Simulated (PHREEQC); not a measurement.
Part of a PHREEQC output (Pitzer model, pitzer.dat) (species under 1e-09 mol/kgw left out):

```
Initial solution 1.

-----------------------------Solution composition------------------------------

	Elements           Molality       Moles

	Cl                1.200e-03   1.200e-03
	Mg                3.000e-04   3.000e-04
	Mn                1.300e-02   1.300e-02
	S(6)              1.330e-02   1.330e-02

----------------------------Description of solution----------------------------

                                       pH  =   3.172      Charge balance
                                       pe  =   4.000
    Specific Conductance (µS/cm,  25°C)  = 2941
                        Density (g/cm³)  =   0.99909
                               Volume (L)  =   1.00295
                        Activity of water  =   1.000
                 Ionic strength (mol/kgw)  =   5.365e-02
                       Mass of water (kg)  =   1.000e+00
                 Total alkalinity (eq/kg)  =  -1.200e-03
                       Temperature (°C)  =  25.00
                  Electrical balance (eq)  =  -1.144e-13
 Percent error, 100*(Cat-|An|)/(Cat+|An|)  =  -0.00
                               Iterations  =  12
                         Gamma iterations  =   3
                      Osmotic coefficient  =   0.73341
                         Density of water  =   0.99704
                                  Total H  = 1.110136e+02
                                  Total O  = 5.555942e+01

----------------------------Distribution of species----------------------------

                                                    MacInnes  MacInnes
                                MacInnes       Log       Log       Log    mole V
   Species          Molality    Activity  Molality  Activity     Gamma  cm³/mol

   H+              8.258e-04   6.734e-04    -3.083    -3.172    -0.089      0.00
   H2O             5.551e+01   9.996e-01     1.744    -0.000     0.000     18.07
Cl            1.200e-03
   Cl-             1.200e-03   9.728e-04    -2.921    -3.012    -0.091     18.26
Mg            3.000e-04
   Mg+2            3.000e-04   1.221e-04    -3.523    -3.913    -0.390    -21.30
Mn            1.300e-02
   Mn+2            1.300e-02   5.038e-03    -1.886    -2.298    -0.412    -18.67
S(6)          1.330e-02
   SO4-2           1.293e-02   4.549e-03    -1.889    -2.342    -0.454     15.40
   HSO4-           3.742e-04   2.918e-04    -3.427    -3.535    -0.108     40.46

------------------------------Saturation indices-------------------------------

  Phase               SI** log IAP   log K(298 K,   1 atm)

  Bischofite      -14.53     -9.94    4.59  MgCl2:6H2O
  Brucite         -14.68    -25.56  -10.88  Mg(OH)2
  Epsomite         -4.41     -6.26   -1.85  MgSO4:7H2O
  H2O(g)           -1.50     -0.00    1.50  H2O
  Hexahydrite      -4.69     -6.26   -1.57  MgSO4:6H2O
  Kieserite        -5.99     -6.26   -0.27  MgSO4:H2O
  Leonhardite      -5.37     -6.26   -0.89  MgSO4:4H2O
  MgCl2_2H2O      -24.49     -9.94   14.56  MgCl2:2H2O
  MgCl2_4H2O      -16.92     -9.94    6.98  MgCl2:4H2O
  Pentahydrite     -4.97     -6.26   -1.28  MgSO4:5H2O

**For a gas, SI = log10(fugacity). Fugacity = pressure * phi / 1 atm.
  For ideal gases, phi = 1.
```

Q: What share of the S does its main species hold, and what mean charge does dissolved S carry?

A: SO4-2 holds 97 % of the S; over all its species the charge per S is -1.97.

This is a speciation only: nothing precipitates in the calculation. Rows of some solids may be left out of the saturation table. The pe isn't typed and stays at its default of 4, so the indices of metals, sulfur and redox gases mean little.
